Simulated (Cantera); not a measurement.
## Adiabatic ignition

An adiabatic, constant-volume homogeneous reactor starts with 4.03 % CH4, 20.2 % O2, 75.8 % N2, equivalence ratio 0.40, at 1625 K and 0.320 bar.

Cantera simulation using GRI-Mech 3.0 (53 species, 325 reactions); the numbers are that mechanism's predictions, not measurements.

| t (s) | T (K) | P (bar) | x CH4 | x O2 | x C2H4 | x H2O2 | x CH2O | x OH | x CH3 |
|---|---|---|---|---|---|---|---|---|---|
| 6.00e-6 | 1625 | 0.320 | 0.0403 | 0.202 | <1e-12 | 9.74e-10 | 6.56e-9 | 7.21e-8 | 7.39e-7 |
| 1.63e-5 | 1625 | 0.320 | 0.0403 | 0.202 | 2.53e-11 | 4.75e-9 | 6.23e-8 | 1.11e-7 | 2.47e-6 |
| 4.45e-5 | 1625 | 0.320 | 0.0403 | 0.202 | 8.93e-10 | 1.70e-8 | 5.60e-7 | 1.74e-7 | 7.79e-6 |
| 0.000121 | 1625 | 0.320 | 0.0403 | 0.202 | 2.93e-8 | 4.89e-8 | 5.25e-6 | 4.05e-7 | 2.68e-5 |
| 0.000330 | 1625 | 0.320 | 0.0401 | 0.201 | 1.58e-6 | 1.29e-7 | 6.49e-5 | 1.87e-6 | 0.000132 |
| 0.000899 | 2170 | 0.440 | 0.000356 | 0.133 | 9.85e-6 | 2.54e-7 | 0.000146 | 0.00982 | 0.000159 |
| 0.00245 | 2479 | 0.494 | <1e-12 | 0.116 | <1e-12 | 1.03e-7 | 1.95e-12 | 0.0130 | <1e-12 |
| 0.00667 | 2493 | 0.496 | <1e-12 | 0.115 | <1e-12 | 1.18e-7 | 1.79e-12 | 0.0123 | <1e-12 |
| 0.0182 | 2484 | 0.494 | <1e-12 | 0.113 | <1e-12 | 1.15e-7 | 1.68e-12 | 0.0119 | <1e-12 |
| 0.0495 | 2476 | 0.493 | <1e-12 | 0.110 | <1e-12 | 1.12e-7 | 1.58e-12 | 0.0116 | <1e-12 |
| 0.135 | 2474 | 0.492 | <1e-12 | 0.110 | <1e-12 | 1.11e-7 | 1.56e-12 | 0.0115 | <1e-12 |
| 0.367 | 2474 | 0.492 | <1e-12 | 0.110 | <1e-12 | 1.11e-7 | 1.56e-12 | 0.0115 | <1e-12 |
| 1.00 | 2474 | 0.492 | <1e-12 | 0.110 | <1e-12 | 1.11e-7 | 1.56e-12 | 0.0115 | <1e-12 |
x: mole fraction; the columns are a selection and need not sum to one.

The time of steepest temperature rise is 0.894 ms, the temperature at 1.00 s is 2474 K and the equilibrium temperature comes out as 2474 K. The x(CH4) at 1.00 s comes out as <1e-12 (gas-phase equilibrium <1e-12) and the x(O2) at 1.00 s is 0.110 (gas-phase equilibrium 0.110). The x(C2H4) at 1.00 s is <1e-12 (gas-phase equilibrium <1e-12).
